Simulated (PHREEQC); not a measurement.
Predominance of Mn at 25 °C: total Mn 1e-06 mol/kgw, in an inert sodium salt; pH is set by adding NaOH or an inert acid, and the ionic strength runs from 0.0010 to 0.43 mol/kgw over the map. No CO2 enters from the air. The second axis is log10 of total C(4) in mol/kgw; Mn is present as Mn(2), closed to oxygen. The run lets Rhodochrosite, Pyrochroite precipitate or redissolve, and no other solid.  Each point names the form that holds most of the Mn.

Equilibrium calculation in PHREEQC: ion-association model, wateq4f.dat.

```
log total C(4) | pH from 1 to 9 in steps of 0.5
    -1 | 11111111113333222
 -1.33 | 11111111111133222
 -1.67 | 11111111111111222
    -2 | 11111111111111222
 -2.33 | 11111111111111122
 -2.67 | 11111111111111122
    -3 | 11111111111111112
 -3.33 | 11111111111111112
 -3.67 | 11111111111111111
    -4 | 11111111111111111
 -4.33 | 11111111111111111
 -4.67 | 11111111111111111
    -5 | 11111111111111111
```

Key: 1 = Mn+2, 2 = MnCO3 (aq), 3 = MnHCO3+.

Phases and species missing from the database can't appear, and slow reactions may keep a real system off this map.
